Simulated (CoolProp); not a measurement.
Acetone at 298.15 K and 4.5 MPa is throttled through a valve to 3.1 MPa with no heat exchange. Each further row changes one setting.

The numbers come from the reference Helmholtz-energy equation of state, Lemmon 2006 in CoolProp. It is a short technical equation, of lower accuracy than the large ones.

```tsv
case	temperature change (K)	final density (kg/m³)
as stated	___	___
outlet pressure 0.93 MPa	___	___
outlet pressure 4.03 MPa	___	788
```

**Question.** Some entries are withheld; supply them.

**Answer.** 
- as stated, temperature change (K): +0.5
- as stated, final density (kg/m³): 787
- outlet pressure 0.93 MPa, temperature change (K): +1.2
- outlet pressure 0.93 MPa, final density (kg/m³): 784
- outlet pressure 4.03 MPa, temperature change (K): +0.2
